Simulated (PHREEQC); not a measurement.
PHREEQC input (ion-association model, phreeqc.dat):

```
SOLUTION 1
  temp 55
  units mmol/kgw
  pH 7 charge
  S(6) 14
  Na 14
  N(-3) 0.054
  Cl 1.7
  Li 1.7
END
```

Output (species under 1e-10 mol/kgw left out):

```
Initial solution 1.

-----------------------------Solution composition------------------------------

	Elements           Molality       Moles

	Cl                1.700e-03   1.700e-03
	Li                1.700e-03   1.700e-03
	N(-3)             5.400e-05   5.400e-05
	Na                1.400e-02   1.400e-02
	S(6)              1.400e-02   1.400e-02

----------------------------Description of solution----------------------------

                                       pH  =   2.170      Charge balance
                                       pe  =   4.000
    Specific Conductance (µS/cm,  55°C)  = 7821
                        Density (g/cm³)  =   0.98702
                               Volume (L)  =   1.01493
                        Activity of water  =   0.999
                 Ionic strength (mol/kgw)  =   3.072e-02
                       Mass of water (kg)  =   1.000e+00
                 Total alkalinity (eq/kg)  =  -1.395e-02
                       Temperature (°C)  =  55.00
                  Electrical balance (eq)  =  -8.674e-18
 Percent error, 100*(Cat-|An|)/(Cat+|An|)  =  -0.00
                               Iterations  =  10
                                  Total H  = 1.110266e+02
                                  Total O  = 5.556222e+01

----------------------------Distribution of species----------------------------

                                               Log       Log       Log    mole V
   Species          Molality    Activity  Molality  Activity     Gamma  cm³/mol

   H+              7.795e-03   6.757e-03    -2.108    -2.170    -0.062      0.00
   H2O             5.551e+01   9.993e-01     1.744    -0.000     0.000     18.28
Cl            1.700e-03
   Cl-             1.700e-03   1.422e-03    -2.770    -2.847    -0.078     18.34
Li            1.700e-03
   Li+             1.672e-03   1.423e-03    -2.777    -2.847    -0.070     -1.93
   LiSO4-          2.804e-05   2.368e-05    -4.552    -4.626    -0.073     (0)
N(-3)         5.400e-05
   NH4+            5.151e-05   4.259e-05    -4.288    -4.371    -0.083     18.42
   NH4SO4-         2.490e-06   2.092e-06    -5.604    -5.679    -0.076     44.03
Na            1.400e-02
   Na+             1.369e-02   1.155e-02    -1.864    -1.938    -0.074     -0.20
   NaSO4-          3.096e-04   2.623e-04    -3.509    -3.581    -0.072     13.28
S(6)          1.400e-02
   SO4-2           7.509e-03   3.813e-03    -2.124    -2.419    -0.294     16.79
   HSO4-           6.151e-03   5.169e-03    -2.211    -2.287    -0.076     41.51
   NaSO4-          3.096e-04   2.623e-04    -3.509    -3.581    -0.072     13.28
   LiSO4-          2.804e-05   2.368e-05    -4.552    -4.626    -0.073     (0)
   NH4SO4-         2.490e-06   2.092e-06    -5.604    -5.679    -0.076     44.03

------------------------------Saturation indices-------------------------------

  Phase               SI** log IAP   log K(328 K,   1 atm)

  H2(g)           -12.47    -15.61   -3.14  H2
  H2O(g)           -0.81     -0.00    0.81  H2O
  Halite           -6.38     -4.78    1.59  NaCl
  NH3(g)          -11.85    -10.61    1.24  NH3
  O2(g)           -49.32    -52.37   -3.05  O2

**For a gas, SI = log10(fugacity). Fugacity = pressure * phi / 1 atm.
  For ideal gases, phi = 1.
```

Precipitation was switched off in this run. Constants without temperature data keep their 25 °C values here. Rows of some solids may be left out of the saturation table. The pe isn't typed and stays at its default of 4, so the indices of metals, sulfur and redox gases mean little. Solids whose constants lack an enthalpy keep their 25 °C log K in the table.
